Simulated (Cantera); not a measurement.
A Cantera script and its output.

```python
import numpy as np
import cantera as ct

gas = ct.Solution("gri30.yaml")
gas.TPX = 2100, 660000, {'CH4': 1, 'H2O': 4}
reactor = ct.IdealGasConstPressureReactor(gas, energy="off", clone=False)
net = ct.ReactorNet([reactor])
net.rtol, net.atol = 1e-08, 1e-18
show = ['CH4', 'H2O', 'CH2', 'CH2CO', 'H2O2', 'HCO']
times = np.geomspace(0.0001, 20, 15)

steps = ct.SolutionArray(gas, extra=["t"])
rows = []
print(f"{'t/s':>10s}{'T/K':>9s}{'P/Pa':>11s}" + "".join(f"{s:>11s}" for s in show))
for t in times:
    while net.time < t:
        t_next = net.step()
        steps.append(gas.state, t=t_next)
    rows.append([np.interp(t, steps.t, y) for y in (steps.T, steps.P, *steps(*show).X.T)])
    print(f"{t:10.3e}{rows[-1][0]:9.1f}{rows[-1][1]:11.4g}" + "".join(f"{x:11.3e}" for x in rows[-1][2:]))
rate = np.gradient(steps.T, steps.t)
print("integrator steps:", len(steps.t))
if steps.T.max() > steps.T[0] + 200:
    print(f"time of steepest temperature rise: {steps.t[rate.argmax()]:.4e} s")
gas.TPX = 2100, 660000, {'CH4': 1, 'H2O': 4}
gas.equilibrate("TP")
print(f"equilibrium (TP): T = {gas.T:.1f} K  " + "  ".join(f"{s} {gas[s].X[0]:.3e}" for s in show))
```

It prints:

```
       t/s      T/K       P/Pa        CH4        H2O        CH2      CH2CO       H2O2        HCO
 1.000e-04   2100.0    6.6e+05  2.813e-02  6.302e-01  6.443e-06  1.652e-04  2.331e-09  2.727e-07
 2.391e-04   2100.0    6.6e+05  1.804e-02  5.774e-01  4.221e-06  1.208e-04  1.749e-09  1.965e-07
 5.719e-04   2100.0    6.6e+05  1.325e-02  5.136e-01  2.460e-06  6.411e-05  1.165e-09  1.773e-07
 1.368e-03   2100.0    6.6e+05  8.134e-03  4.528e-01  1.101e-06  2.181e-05  7.721e-10  1.828e-07
 3.270e-03   2100.0    6.6e+05  2.632e-03  4.153e-01  2.644e-07  2.875e-06  5.873e-10  1.876e-07
 7.820e-03   2100.0    6.6e+05  9.351e-05  4.064e-01  7.948e-09  2.535e-08  5.530e-10  1.862e-07
 1.870e-02   2100.0    6.6e+05  3.207e-08  4.062e-01  2.810e-12  4.979e-12  5.572e-10  1.869e-07
 4.472e-02   2100.0    6.6e+05  2.721e-08  4.062e-01  2.405e-12  4.249e-12  5.572e-10  1.869e-07
 1.069e-01   2100.0    6.6e+05  2.721e-08  4.062e-01  2.405e-12  4.249e-12  5.572e-10  1.869e-07
 2.557e-01   2100.0    6.6e+05  2.721e-08  4.062e-01  2.405e-12  4.249e-12  5.572e-10  1.869e-07
 6.116e-01   2100.0    6.6e+05  2.721e-08  4.062e-01  2.405e-12  4.249e-12  5.572e-10  1.869e-07
 1.462e+00   2100.0    6.6e+05  2.721e-08  4.062e-01  2.405e-12  4.249e-12  5.572e-10  1.869e-07
 3.497e+00   2100.0    6.6e+05  2.721e-08  4.062e-01  2.405e-12  4.249e-12  5.572e-10  1.869e-07
 8.363e+00   2100.0    6.6e+05  2.721e-08  4.062e-01  2.405e-12  4.249e-12  5.572e-10  1.869e-07
 2.000e+01   2100.0    6.6e+05  2.721e-08  4.062e-01  2.405e-12  4.249e-12  5.572e-10  1.869e-07
integrator steps: 1736
equilibrium (TP): T = 2100.0 K  CH4 3.075e-08  H2O 4.062e-01  CH2 2.711e-12  CH2CO 4.792e-12  H2O2 5.572e-10  HCO 1.869e-07
```

Detailed kinetics in Cantera: GRI-Mech 3.0 (53 species, 325 reactions).
